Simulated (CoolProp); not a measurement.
A single-stage vapour-compression cycle with the fluid: evaporating at 307.15 K (dew point), condensing at 335.15 K (bubble point), superheat 10 K, subcooling 5 K, compressor efficiency 0.8, no pressure losses. The same conditions are run with several fluids, on thermodynamics alone (safety and materials aside).

The numbers come from the reference Helmholtz-energy equation of state of each fluid (R245fa: Akasaka 2015; c-C4F8 (RC318): Platzer 1990; R245ca: Zhou 2016; n-perfluoropentane: Gao 2022; CH2F2 (R32): Tillner-Roth 1997; CF3OCH3 (HFE-143m): Akasaka 2012) in CoolProp. The equations of Platzer and Polt are older, rougher fits.

```
fluid               cooling COP  pressure ratio  discharge temperature (K)  refrigerating effect (kJ/kg)  volumetric capacity (kJ/m³)
------------------  -----------  --------------  -------------------------  ----------------------------  ---------------------------
R245fa                     8.08             [?]                      344.1                           [?]                         1810
c-C4F8 (RC318)             7.55            2.14                      336.9                          81.7                          [?]
R245ca                     8.15            2.48                      343.3                           176                         1310
n-perfluoropentane         7.71            2.44                      335.1                           [?]                         1010
CH2F2 (R32)                6.69            1.92                      367.9                           [?]                        12200
CF3OCH3 (HFE-143m)         7.56            2.02                      347.7                           145                         4850
```

### Question
Some entries are withheld; supply them.

### Answer

- R245fa, pressure ratio: 2.39
- R245fa, refrigerating effect (kJ/kg): 164
- c-C4F8 (RC318), volumetric capacity (kJ/m³): 2870
- n-perfluoropentane, refrigerating effect (kJ/kg): 72.6
- CH2F2 (R32), refrigerating effect (kJ/kg): 218

The compression ends wet for: n-perfluoropentane.
